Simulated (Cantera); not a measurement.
Input (Python, Cantera):

```python
import numpy as np
import cantera as ct

gas = ct.Solution("gri30.yaml")
gas.TPX = 1525, 100000, {'C2H6': 0.0052, 'O2': 0.0051, 'N2': 1}
reactor = ct.IdealGasConstPressureReactor(gas, energy="off", clone=False)
net = ct.ReactorNet([reactor])
net.rtol, net.atol = 1e-08, 1e-18
show = ['C2H6', 'O2', 'HCO', 'C2H', 'H']
times = np.geomspace(1e-06, 100, 14)

steps = ct.SolutionArray(gas, extra=["t"])
rows = []
print(f"{'t/s':>10s}{'T/K':>9s}{'P/Pa':>11s}" + "".join(f"{s:>11s}" for s in show))
for t in times:
    while net.time < t:
        t_next = net.step()
        steps.append(gas.state, t=t_next)
    rows.append([np.interp(t, steps.t, y) for y in (steps.T, steps.P, *steps(*show).X.T)])
    print(f"{t:10.3e}{rows[-1][0]:9.1f}{rows[-1][1]:11.4g}" + "".join(f"{x:11.3e}" for x in rows[-1][2:]))
rate = np.gradient(steps.T, steps.t)
print("integrator steps:", len(steps.t))
if steps.T.max() > steps.T[0] + 200:
    print(f"time of steepest temperature rise: {steps.t[rate.argmax()]:.4e} s")
gas.TPX = 1525, 100000, {'C2H6': 0.0052, 'O2': 0.0051, 'N2': 1}
gas.equilibrate("TP")
print(f"equilibrium (TP): T = {gas.T:.1f} K  " + "  ".join(f"{s} {gas[s].X[0]:.3e}" for s in show))
```

It prints:

```
       t/s      T/K       P/Pa       C2H6         O2        HCO        C2H          H
 1.000e-06   1525.0      1e+05  5.142e-03  5.048e-03  9.377e-15  7.972e-23  2.118e-08
 4.125e-06   1525.0      1e+05  5.127e-03  5.048e-03  5.990e-13  3.534e-19  1.774e-07
 1.701e-05   1525.0      1e+05  5.055e-03  5.047e-03  1.323e-10  6.863e-15  3.048e-06
 7.017e-05   1525.0      1e+05  4.356e-03  4.993e-03  5.543e-08  3.023e-10  3.646e-05
 2.894e-04   1525.0      1e+05  1.135e-03  4.310e-03  5.165e-07  3.639e-08  7.831e-05
 1.194e-03   1525.0      1e+05  1.400e-05  1.218e-03  7.742e-08  1.047e-07  1.169e-04
 4.924e-03   1525.0      1e+05  4.141e-06  2.641e-04  1.736e-09  2.001e-08  2.893e-05
 2.031e-02   1525.0      1e+05  9.455e-07  6.403e-05  1.339e-10  5.519e-09  8.547e-06
 8.377e-02   1525.0      1e+05  1.906e-07  1.078e-05  2.738e-11  1.988e-09  3.155e-06
 3.455e-01   1525.0      1e+05  9.755e-08  2.583e-07  1.673e-11  1.378e-09  2.228e-06
 1.425e+00   1525.0      1e+05  8.207e-08  6.279e-13  1.649e-11  1.333e-09  2.250e-06
 5.878e+00   1525.0      1e+05  5.807e-08  3.609e-13  1.744e-11  1.240e-09  2.334e-06
 2.424e+01   1525.0      1e+05  3.359e-08  2.242e-13  2.104e-11  9.579e-10  2.459e-06
 1.000e+02   1525.0      1e+05  1.111e-08  7.633e-14  2.871e-11  5.283e-10  2.653e-06
integrator steps: 2123
equilibrium (TP): T = 1525.0 K  C2H6 5.471e-14  O2 1.678e-21  HCO 4.253e-11  C2H 6.453e-14  H 2.928e-06
```

Model: GRI-Mech 3.0 (53 species, 325 reactions), integrated in Cantera.
